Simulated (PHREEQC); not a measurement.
Part of a PHREEQC output (ion-association model, wateq4f.dat) (species under 1e-09 mol/kgw left out):

```
Initial solution 1.

-----------------------------Solution composition------------------------------

	Elements           Molality       Moles

	Ag                1.600e-02   1.600e-02
	Br                1.400e-01   1.400e-01
	K                 1.400e-01   1.400e-01
	N(5)              1.600e-02   1.600e-02

----------------------------Description of solution----------------------------

                                       pH  =   6.978      Charge balance
                                       pe  =   4.000
                        Activity of water  =   0.995
                 Ionic strength (mol/kgw)  =   1.530e-01
                       Mass of water (kg)  =   1.000e+00
                 Total alkalinity (eq/kg)  =   2.764e-17
                       Temperature (°C)  =  25.00
                  Electrical balance (eq)  =  -2.825e-11
 Percent error, 100*(Cat-|An|)/(Cat+|An|)  =  -0.00
                               Iterations  =   8
                                  Total H  = 1.110124e+02
                                  Total O  = 5.555422e+01

----------------------------Distribution of species----------------------------

                                               Log       Log       Log    mole V
   Species          Molality    Activity  Molality  Activity     Gamma  cm³/mol

   H+              1.301e-07   1.051e-07    -6.886    -6.978    -0.093      0.00
   OH-             1.301e-07   9.478e-08    -6.886    -7.023    -0.138     (0)
   H2O             5.551e+01   9.955e-01     1.744    -0.002     0.000     18.07
Ag            1.600e-02
   AgBr3-2         1.304e-02   4.317e-03    -1.885    -2.365    -0.480     (0)
   AgBr2-          2.935e-03   2.226e-03    -2.532    -2.652    -0.120     (0)
   AgBr            2.720e-05   2.818e-05    -4.565    -4.550     0.015     (0)
   Ag+             2.966e-08   2.250e-08    -7.528    -7.648    -0.120     (0)
Br            1.400e-01
   Br-             9.499e-02   7.206e-02    -1.022    -1.142    -0.120     (0)
   AgBr3-2         1.304e-02   4.317e-03    -1.885    -2.365    -0.480     (0)
   AgBr2-          2.935e-03   2.226e-03    -2.532    -2.652    -0.120     (0)
   AgBr            2.720e-05   2.818e-05    -4.565    -4.550     0.015     (0)
K             1.400e-01
   K+              1.400e-01   1.025e-01    -0.854    -0.989    -0.135     (0)
N(5)          1.600e-02
   NO3-            1.600e-02   1.148e-02    -1.796    -1.940    -0.144     (0)

------------------------------Saturation indices-------------------------------

  Phase               SI** log IAP   log K(298 K,   1 atm)

  Ag2O            -13.92     -1.34   12.58  Ag2O
  AgMetal           1.86    -11.65  -13.51  Ag
  Bromyrite         3.48     -8.79  -12.27  AgBr
  H2(g)           -21.96    -25.11   -3.15  H2
  H2O(g)           -1.51     -0.00    1.51  H2O
  O2(g)           -39.28    -42.17   -2.89  O2

**For a gas, SI = log10(fugacity). Fugacity = pressure * phi / 1 atm.
  For ideal gases, phi = 1.
```

Task: What share of the Ag does its main species hold, and what mean charge does dissolved Ag carry?

Result: AgBr3-2 holds 81 % of the Ag; over all its species the charge per Ag is -1.81.

No solid was allowed to form. Saturation is exceeded, for instance for Bromyrite; the values hold only as long as no solid forms. Rows of some solids may be left out of the saturation table. The pe isn't typed and stays at its default of 4, so the indices of metals, sulfur and redox gases mean little.
